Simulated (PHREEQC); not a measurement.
Part of a PHREEQC output (ion-association model, phreeqc.dat) (species under 1e-09 mol/kgw left out):

```
Initial solution 1.

-----------------------------Solution composition------------------------------

	Elements           Molality       Moles

	Ca                4.192e-03   4.192e-03
	Cl                7.390e-04   7.390e-04
	K                 1.033e-06   1.033e-06
	Mg                8.885e-04   8.885e-04
	Mn(2)             1.820e-05   1.820e-05
	Na                1.872e-02   1.872e-02  Charge balance
	S(6)              1.843e-02   1.843e-02
	Zn                1.790e-05   1.790e-05

----------------------------Description of solution----------------------------

                                       pH  =   2.340
                                       pe  =  11.400
    Specific Conductance (µS/cm,  25°C)  = 4490
                        Density (g/cm³)  =   0.99919
                               Volume (L)  =   1.00324
                        Activity of water  =   0.999
                 Ionic strength (mol/kgw)  =   4.621e-02
                       Mass of water (kg)  =   1.000e+00
                 Total alkalinity (eq/kg)  =  -8.636e-03
                       Temperature (°C)  =  25.00
                  Electrical balance (eq)  =   8.635e-15
 Percent error, 100*(Cat-|An|)/(Cat+|An|)  =   0.00
                               Iterations  =   8
                                  Total H  = 1.110211e+02
                                  Total O  = 5.557992e+01

----------------------------Distribution of species----------------------------

                                               Log       Log       Log    mole V
   Species          Molality    Activity  Molality  Activity     Gamma  cm³/mol

   H+              5.334e-03   4.571e-03    -2.273    -2.340    -0.067      0.00
   H2O             5.551e+01   9.992e-01     1.744    -0.000     0.000     18.07
Ca            4.192e-03
   Ca+2            2.737e-03   1.320e-03    -2.563    -2.879    -0.316    -17.64
   CaSO4           1.403e-03   1.418e-03    -2.853    -2.848     0.005      7.50
   CaHSO4+         5.161e-05   4.262e-05    -4.287    -4.370    -0.083     (0)
Cl            7.390e-04
   Cl-             7.390e-04   6.056e-04    -3.131    -3.218    -0.086     18.25
   MnCl+           1.747e-08   1.449e-08    -7.758    -7.839    -0.081     -2.97
   ZnCl+           9.700e-09   7.967e-09    -8.013    -8.099    -0.085    -13.94
K             1.033e-06
   K+              9.919e-07   8.114e-07    -6.004    -6.091    -0.087      9.16
   KSO4-           4.134e-08   3.444e-08    -7.384    -7.463    -0.079     34.28
Mg            8.885e-04
   Mg+2            5.252e-04   2.593e-04    -3.280    -3.586    -0.307    -21.33
   MgSO4           3.632e-04   3.671e-04    -3.440    -3.435     0.005      5.84
Mn(2)         1.820e-05
   Mn+2            1.194e-05   5.875e-06    -4.923    -5.231    -0.308    -18.79
   MnSO4           6.244e-06   6.311e-06    -5.205    -5.200     0.005     22.54
   MnCl+           1.747e-08   1.449e-08    -7.758    -7.839    -0.081     -2.97
Na            1.872e-02
   Na+             1.817e-02   1.507e-02    -1.741    -1.822    -0.081     -1.22
   NaSO4-          5.477e-04   4.562e-04    -3.261    -3.341    -0.079     15.37
S(6)          1.843e-02
   SO4-2           1.279e-02   6.040e-03    -1.893    -2.219    -0.326     15.20
   HSO4-           3.251e-03   2.684e-03    -2.488    -2.571    -0.083     40.45
   CaSO4           1.403e-03   1.418e-03    -2.853    -2.848     0.005      7.50
   NaSO4-          5.477e-04   4.562e-04    -3.261    -3.341    -0.079     15.37
   MgSO4           3.632e-04   3.671e-04    -3.440    -3.435     0.005      5.84
   CaHSO4+         5.161e-05   4.262e-05    -4.287    -4.370    -0.083     (0)
   ZnSO4           6.848e-06   6.921e-06    -5.164    -5.160     0.005     21.71
   MnSO4           6.244e-06   6.311e-06    -5.205    -5.200     0.005     22.54
   Zn(SO4)2-2      7.310e-07   3.398e-07    -6.136    -6.469    -0.333    -12.11
   KSO4-           4.134e-08   3.444e-08    -7.384    -7.463    -0.079     34.28
Zn            1.790e-05
   Zn+2            1.031e-05   4.888e-06    -4.987    -5.311    -0.324    -24.87
   ZnSO4           6.848e-06   6.921e-06    -5.164    -5.160     0.005     21.71
   Zn(SO4)2-2      7.310e-07   3.398e-07    -6.136    -6.469    -0.333    -12.11
   ZnCl+           9.700e-09   7.967e-09    -8.013    -8.099    -0.085    -13.94

------------------------------Saturation indices-------------------------------

  Phase               SI** log IAP   log K(298 K,   1 atm)

  Gypsum           -0.52     -5.10   -4.58  CaSO4:2H2O
  H2(g)           -27.53    -30.63   -3.10  H2
  H2O(g)           -1.50     -0.00    1.50  H2O
  Halite           -6.61     -5.04    1.57  NaCl
  Hausmannite     -35.20     25.83   61.03  Mn3O4
  Manganite       -12.15     13.19   25.34  MnOOH
  O2(g)           -28.23    -31.12   -2.89  O2
  Pyrochroite     -15.75     -0.55   15.20  Mn(OH)2
  Pyrolusite      -14.45     26.93   41.38  MnO2:H2O
  Sylvite         -10.21     -9.31    0.90  KCl
  Zn(OH)2(e)      -12.13     -0.63   11.50  Zn(OH)2

**For a gas, SI = log10(fugacity). Fugacity = pressure * phi / 1 atm.
  For ideal gases, phi = 1.
```

Problem. What share of the Mn does its main species hold, and what mean charge does dissolved Mn carry?

Solution. Mn+2 holds 66 % of the Mn; over all its species the charge per Mn is 1.31.

No solid was allowed to form. Complexes and solids missing from the database can't appear. Rows of some solids may be left out of the saturation table.
